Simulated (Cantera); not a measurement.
A closed system holds: 1 mol Al2O3, 2.8 mol MgO, 0.14 mol O2, equilibrated at 2523 K and 0.00170 bar.

These are equilibrium values from Cantera (NASA tables, ideal gas, pure condensed phases), not measurements of a reactor. Candidate condensed phases: Al, Al2O3, Mg, MgAl2O4, MgO; 12 gas species. Condensed phases not in the tables: alloys, solid solutions and most ternary compounds. Equilibrium is a limit: real reactors are often held back by kinetics, nucleation or transport.

Base state: Mg 0.559, O2 0.230, O 0.189, MgO 0.0213, AlO 0.000202, Al 1.68e-5 (mole fractions); condensed: MgAl2O4(l).

### Question
What changes in the equilibrium state with this change: temperature from 2523 K to 1375 K?

### Answer
```csv
species,before,after
O2,0.230,1.000
O,0.189,1.54e-5
Mg,0.559,<1e-9
MgO,0.0213,<1e-9
AlO,0.000202,<1e-9
Al,1.68e-5,<1e-9
"MgAl2O4(l), mol",1.000,0
"MgAl2O4(s), mol",0,1.00
"MgO(s), mol",0,1.80
```
Mutual solubility and eutectic melting of coexisting phases are not modelled.
